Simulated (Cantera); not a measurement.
# Gas-phase reforming

An isothermal, constant-pressure homogeneous reactor starts with CH4 : CO2 = 8.9 : 0.38 (molar parts), at 1825 K and 0.168 atm.

Model: GRI-Mech 3.0 (53 species, 325 reactions), integrated in Cantera. GRI-Mech 3.0 stops at C3 and has no aromatics, soot or wall deposition, so with more carbon than oxygen in the feed, carbon stays in small species such as C2H2 where larger ones or solid carbon would form.

```
t (s)       x CH4     x CO2  x H2O2     x HCO   x CH2CO    x C2H4      x OH
--------  -------  --------  ------  --------  --------  --------  --------
2.00e-5     0.958    0.0409  <1e-12  8.46e-12    <1e-12   4.69e-6   3.18e-9
0.000111    0.948    0.0408  <1e-12   4.03e-9  5.19e-11  0.000843   9.06e-9
0.000616    0.763    0.0376  <1e-12   1.40e-7   7.63e-8    0.0380   1.31e-7
0.00342     0.280    0.0226  <1e-12   4.03e-8   3.88e-6    0.0102   4.82e-7
0.0190     0.0650   0.00431  <1e-12   7.58e-9   1.12e-5   0.00104   1.32e-6
0.105      0.0121  0.000135  <1e-12   3.22e-9   8.43e-6  0.000576   1.12e-6
0.585     0.00402   1.87e-5  <1e-12   3.44e-9   8.49e-7  0.000553   1.13e-7
3.25      0.00242  5.62e-10  <1e-12   3.53e-9   2.18e-8  0.000552  3.42e-12
18.0      0.00242  4.76e-10  <1e-12   3.53e-9   2.18e-8  0.000552  2.91e-12
100       0.00242  4.76e-10  <1e-12   3.53e-9   2.18e-8  0.000552  2.91e-12
```
x: mole fraction; the columns are a selection and need not sum to one.

Equilibrium at this temperature and pressure: CH4 0.00242, CO2 4.77e-10, H2O2 <1e-12, HCO 3.53e-9, CH2CO 2.18e-8, C2H4 0.000552, OH 2.91e-12 (gas phase only).
